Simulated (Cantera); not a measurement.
**Ignition delay**

Mixture: 2.37 % C₂H₄, 16.5 % O₂, 81.1 % N₂, equivalence ratio 0.43, at 750 Torr, adiabatic and at constant volume. Ignition delay is the time to a rise of 400 K.

Model: GRI-Mech 3.0 (53 species, 325 reactions), integrated in Cantera. GRI-Mech 3.0 was tuned for natural gas; its chemistry of ethylene as a main component is partial and can be far from experiment. Where the delays flatten at high temperature, the 400 K rule measures the pace of heat release, not the induction time.

```
T0 (K)  delay (ms)
------  ----------
1123          2.25
1198         0.393
1273         0.177
1348         0.105
1423        0.0709
1498        0.0512
1573        0.0387
1648        0.0302
1723        0.0241
```

The apparent activation energy between 1573 and 1723 K is 71 kJ/mol.
